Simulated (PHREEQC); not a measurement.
Part of a PHREEQC output (ion-association model, wateq4f.dat) (species under 1e-09 mol/kgw left out):

```
Initial solution 1.

-----------------------------Solution composition------------------------------

	Elements           Molality       Moles

	Al                1.727e-05   1.727e-05
	Ca                5.564e-03   5.564e-03
	Cl                3.432e-02   3.432e-02  Charge balance
	K                 1.074e-05   1.074e-05
	Li                7.825e-05   7.825e-05
	Mg                8.268e-03   8.268e-03
	Na                7.177e-02   7.177e-02
	O(0)              1.856e-04   1.856e-04
	S(6)              3.414e-02   3.414e-02
	Sr                1.137e-04   1.137e-04
	Zn                1.103e-03   1.103e-03

----------------------------Description of solution----------------------------

                                       pH  =   3.860
                                       pe  =  10.300
                        Activity of water  =   0.998
                 Ionic strength (mol/kgw)  =   1.119e-01
                       Mass of water (kg)  =   1.000e+00
                 Total alkalinity (eq/kg)  =  -6.027e-04
                       Temperature (°C)  =  72.00
                  Electrical balance (eq)  =  -5.155e-17
 Percent error, 100*(Cat-|An|)/(Cat+|An|)  =  -0.00
                               Iterations  =   9
                                  Total H  = 1.110130e+02
                                  Total O  = 5.564298e+01

---------------------------------Redox couples---------------------------------

	Redox couple             pe  Eh (volts)

	O(-2)/O(0)          13.2918      0.9102

----------------------------Distribution of species----------------------------

                                               Log       Log       Log    mole V
   Species          Molality    Activity  Molality  Activity     Gamma  cm³/mol

   H+              1.711e-04   1.380e-04    -3.767    -3.860    -0.093      0.00
   OH-             1.671e-09   1.226e-09    -8.777    -8.912    -0.135     (0)
   H2O             5.551e+01   9.975e-01     1.744    -0.001     0.000     18.45
Al            1.727e-05
   AlSO4+          1.140e-05   8.561e-06    -4.943    -5.067    -0.124     (0)
   Al(SO4)2-       3.186e-06   2.392e-06    -5.497    -5.621    -0.124     (0)
   Al+3            1.506e-06   2.185e-07    -5.822    -6.660    -0.838     (0)
   AlOH+2          7.457e-07   2.547e-07    -6.127    -6.594    -0.466     (0)
   Al(OH)2+        4.271e-07   3.265e-07    -6.369    -6.486    -0.117     (0)
   Al(OH)3         4.171e-09   4.279e-09    -8.380    -8.369     0.011     (0)
Ca            5.564e-03
   Ca+2            3.234e-03   1.118e-03    -2.490    -2.952    -0.461     (0)
   CaSO4           2.324e-03   2.385e-03    -2.634    -2.623     0.011     (0)
   CaHSO4+         5.709e-06   4.314e-06    -5.243    -5.365    -0.122     (0)
Cl            3.432e-02
   Cl-             3.422e-02   2.520e-02    -1.466    -1.599    -0.133     (0)
   ZnCl+           1.012e-04   7.518e-05    -3.995    -4.124    -0.129     (0)
   ZnCl2           2.276e-06   2.336e-06    -5.643    -5.632     0.011     (0)
   ZnCl3-          1.135e-07   8.425e-08    -6.945    -7.074    -0.129     (0)
   ZnCl4-2         4.432e-09   1.468e-09    -8.353    -8.833    -0.480     (0)
   ZnOHCl          1.087e-09   1.116e-09    -8.964    -8.952     0.011     (0)
K             1.074e-05
   K+              9.759e-06   7.188e-06    -5.011    -5.143    -0.133     (0)
   KSO4-           9.818e-07   7.506e-07    -6.008    -6.125    -0.117     (0)
Li            7.825e-05
   Li+             7.579e-05   5.857e-05    -4.120    -4.232    -0.112     (0)
   LiSO4-          2.466e-06   1.871e-06    -5.608    -5.728    -0.120     (0)
Mg            8.268e-03
   MgSO4           5.233e-03   5.369e-03    -2.281    -2.270     0.011     (0)
   Mg+2            3.035e-03   1.100e-03    -2.518    -2.959    -0.441     (0)
   MgOH+           1.448e-09   1.128e-09    -8.839    -8.948    -0.108     (0)
Na            7.177e-02
   Na+             6.855e-02   5.189e-02    -1.164    -1.285    -0.121     (0)
   NaSO4-          3.221e-03   2.462e-03    -2.492    -2.609    -0.117     (0)
O(0)          1.856e-04
   O2              9.281e-05   9.523e-05    -4.032    -4.021     0.011     (0)
S(6)          3.414e-02
   SO4-2           2.232e-02   7.318e-03    -1.651    -2.136    -0.484     (0)
   MgSO4           5.233e-03   5.369e-03    -2.281    -2.270     0.011     (0)
   NaSO4-          3.221e-03   2.462e-03    -2.492    -2.609    -0.117     (0)
   CaSO4           2.324e-03   2.385e-03    -2.634    -2.623     0.011     (0)
   HSO4-           4.276e-04   3.210e-04    -3.369    -3.493    -0.124     (0)
   ZnSO4           4.228e-04   4.338e-04    -3.374    -3.363     0.011     (0)
   Zn(SO4)2-2      5.792e-05   1.888e-05    -4.237    -4.724    -0.487     (0)
   SrSO4           4.989e-05   5.119e-05    -4.302    -4.291     0.011     (0)
   AlSO4+          1.140e-05   8.561e-06    -4.943    -5.067    -0.124     (0)
   CaHSO4+         5.709e-06   4.314e-06    -5.243    -5.365    -0.122     (0)
   Al(SO4)2-       3.186e-06   2.392e-06    -5.497    -5.621    -0.124     (0)
   LiSO4-          2.466e-06   1.871e-06    -5.608    -5.728    -0.120     (0)
   KSO4-           9.818e-07   7.506e-07    -6.008    -6.125    -0.117     (0)
Sr            1.137e-04
   Sr+2            6.378e-05   2.224e-05    -4.195    -4.653    -0.458     (0)
   SrSO4           4.989e-05   5.119e-05    -4.302    -4.291     0.011     (0)
Zn            1.103e-03
   Zn+2            5.185e-04   1.850e-04    -3.285    -3.733    -0.448     (0)
   ZnSO4           4.228e-04   4.338e-04    -3.374    -3.363     0.011     (0)
   ZnCl+           1.012e-04   7.518e-05    -3.995    -4.124    -0.129     (0)
   Zn(SO4)2-2      5.792e-05   1.888e-05    -4.237    -4.724    -0.487     (0)
   ZnCl2           2.276e-06   2.336e-06    -5.643    -5.632     0.011     (0)
   ZnCl3-          1.135e-07   8.425e-08    -6.945    -7.074    -0.129     (0)
   ZnOH+           4.220e-08   3.188e-08    -7.375    -7.496    -0.122     (0)
   ZnCl4-2         4.432e-09   1.468e-09    -8.353    -8.833    -0.480     (0)
   ZnOHCl          1.087e-09   1.116e-09    -8.964    -8.952     0.011     (0)

------------------------------Saturation indices-------------------------------

  Phase               SI** log IAP   log K(345 K,   1 atm)

  Al(OH)3(a)       -3.24      4.92    8.15  Al(OH)3
  AlumK           -11.64    -16.09   -4.45  KAl(SO4)2:12H2O
  Alunite           0.17     -6.24   -6.42  KAl3(SO4)2(OH)6
  Basaluminite    -12.89      9.81   22.70  Al4(OH)10SO4
  Bianchite        -4.09     -5.87   -1.78  ZnSO4:6H2O
  Boehmite         -0.85      4.92    5.77  AlOOH
  Brucite          -9.38      4.76   14.14  Mg(OH)2
  Celestite         0.08     -6.79   -6.87  SrSO4
  Diaspore          0.50      4.92    4.42  AlOOH
  Epsomite         -3.24     -5.10   -1.86  MgSO4:7H2O
  Gibbsite         -0.92      4.92    5.83  Al(OH)3
  Goslarite        -4.25     -5.88   -1.63  ZnSO4:7H2O
  Gypsum           -0.39     -5.09   -4.70  CaSO4:2H2O
  H2(g)           -28.32    -31.65   -3.33  H2
  H2O(g)           -0.46     -0.00    0.46  H2O
  Halite           -4.56     -2.88    1.67  NaCl
  Jurbanite        -1.71     -4.94   -3.23  AlOHSO4
  Mirabilite       -5.50     -4.72    0.78  Na2SO4:10H2O
  O2(g)            -0.93     -4.02   -3.09  O2
  Portlandite     -14.94      4.77   19.71  Ca(OH)2
  Thenardite       -4.47     -4.71   -0.24  Na2SO4
  Zincite(c)       -4.97      3.99    8.96  ZnO
  Zincosite        -6.96     -5.87    1.09  ZnSO4
  Zn(OH)2-a        -8.46      3.99   12.45  Zn(OH)2
  Zn(OH)2-b        -7.76      3.99   11.75  Zn(OH)2
  Zn(OH)2-c        -8.21      3.99   12.20  Zn(OH)2
  Zn(OH)2-e        -7.51      3.99   11.50  Zn(OH)2
  Zn(OH)2-g        -7.72      3.99   11.71  Zn(OH)2
  Zn2(OH)2SO4      -9.38     -1.88    7.50  Zn2(OH)2SO4
  Zn2(OH)3Cl      -12.69      2.51   15.20  Zn2(OH)3Cl
  Zn3O(SO4)2      -20.58     -7.75   12.83  ZnO:2ZnSO4
  Zn4(OH)6SO4     -22.31      6.09   28.40  Zn4(OH)6SO4
  Zn5(OH)8Cl2     -29.49      9.01   38.50  Zn5(OH)8Cl2
  ZnCl2           -12.22     -6.93    5.29  ZnCl2
  ZnMetal         -46.42    -24.33   22.09  Zn
  ZnO(a)           -7.32      3.99   11.31  ZnO
  ZnSO4:H2O        -4.24     -5.87   -1.63  ZnSO4:H2O

**For a gas, SI = log10(fugacity). Fugacity = pressure * phi / 1 atm.
  For ideal gases, phi = 1.
```

**Question.** What share of the Li does its main species hold, and what mean charge does dissolved Li carry?

**Answer.** Li+ holds 97 % of the Li; over all its species the charge per Li is 0.94.

Precipitation was switched off in this run. Saturation is exceeded, for instance for Celestite; the values hold only as long as no solid forms. Constants without temperature data keep their 25 °C values here. Rows of some solids may be left out of the saturation table. Solids whose constants lack an enthalpy keep their 25 °C log K in the table.
